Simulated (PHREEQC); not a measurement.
PHREEQC input (ion-association model, phreeqc.dat):

```
SOLUTION 1
  temp 25
  units mmol/kgw
  pH 7 charge
  F 5.54
  Na 7.54
  P 7.3
END
```

Output (species under 1e-08 mol/kgw left out):

```
Initial solution 1.

-----------------------------Solution composition------------------------------

	Elements           Molality       Moles

	F                 5.540e-03   5.540e-03
	Na                7.540e-03   7.540e-03
	P                 7.300e-03   7.300e-03

----------------------------Description of solution----------------------------

                                       pH  =   2.977      Charge balance
                                       pe  =   4.000
    Specific Conductance (µS/cm,  25°C)  = 1033
                        Density (g/cm³)  =   0.99775
                               Volume (L)  =   1.00325
                        Activity of water  =   1.000
                 Ionic strength (mol/kgw)  =   8.681e-03
                       Mass of water (kg)  =   1.000e+00
                 Total alkalinity (eq/kg)  =  -5.300e-03
                       Temperature (°C)  =  25.00
                  Electrical balance (eq)  =   1.335e-15
 Percent error, 100*(Cat-|An|)/(Cat+|An|)  =   0.00
                               Iterations  =  10
                                  Total H  = 1.110323e+02
                                  Total O  = 5.553542e+01

----------------------------Distribution of species----------------------------

                                               Log       Log       Log    mole V
   Species          Molality    Activity  Molality  Activity     Gamma  cm³/mol

   H+              1.149e-03   1.054e-03    -2.940    -2.977    -0.037      0.00
   H2O             5.551e+01   9.996e-01     1.744    -0.000     0.000     18.07
F             5.540e-03
   HF              3.222e-03   3.228e-03    -2.492    -2.491     0.001     12.50
   F-              2.254e-03   2.042e-03    -2.647    -2.690    -0.043     -1.26
   HF2-            2.787e-05   2.530e-05    -4.555    -4.597    -0.042     22.12
   NaF             8.028e-06   8.044e-06    -5.095    -5.095     0.001      7.26
Na            7.540e-03
   Na+             7.532e-03   6.845e-03    -2.123    -2.165    -0.042     -1.39
   NaF             8.028e-06   8.044e-06    -5.095    -5.095     0.001      7.26
P             7.300e-03
   H2PO4-          6.397e-03   5.824e-03    -2.194    -2.235    -0.041     33.27
   H3PO4           9.021e-04   9.039e-04    -3.045    -3.044     0.001     47.41
   HPO4-2          5.014e-07   3.430e-07    -6.300    -6.465    -0.165      6.94

------------------------------Saturation indices-------------------------------

  Phase               SI** log IAP   log K(298 K,   1 atm)

  H2(g)           -14.00    -17.10   -3.10  H2
  H2O(g)           -1.50     -0.00    1.50  H2O
  O2(g)           -55.28    -58.17   -2.89  O2

**For a gas, SI = log10(fugacity). Fugacity = pressure * phi / 1 atm.
  For ideal gases, phi = 1.
```

No solid was allowed to form. Species that the database lacks are ignored. Rows of some solids may be left out of the saturation table. The pe isn't typed and stays at its default of 4, so the indices of metals, sulfur and redox gases mean little.
